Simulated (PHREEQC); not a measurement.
A solution holds 0.0078 mol Sr(NO3)2 per kg of water, at 25 °C. Closed to the air; pH follows from the charge balance.

All values are PHREEQC results (ion-association model, wateq4f.dat), not measurements.

Each row changes one thing in this solution. No solid was allowed to form.

| case | ionic strength (mol/kgw) | SrOH+ (mol/kgw) |
|---|---|---|
| as made | 0.0234 | 2.56e-9 |
| Sr(NO3)2 from 0.0078 to 0.0039 mol/kgw | 0.0117 | (withheld) |
| 0.014 mol/kgw Na2SO4 added | 0.0545 | 1.86e-9 |
| Sr(NO3)2 from 0.0078 to 0.00156 mol/kgw | (withheld) | 6.41e-10 |
| Sr(NO3)2 from 0.0078 to 0.00702 mol/kgw | 0.0211 | (withheld) |

Q: Fill in the missing entries.

A: 
- Sr(NO3)2 from 0.0078 to 0.0039 mol/kgw, SrOH+ (mol/kgw): 1.43e-9
- Sr(NO3)2 from 0.0078 to 0.00156 mol/kgw, ionic strength (mol/kgw): 0.00468
- Sr(NO3)2 from 0.0078 to 0.00702 mol/kgw, SrOH+ (mol/kgw): 2.35e-9

Some of these states are supersaturated (in Celestite, for instance).
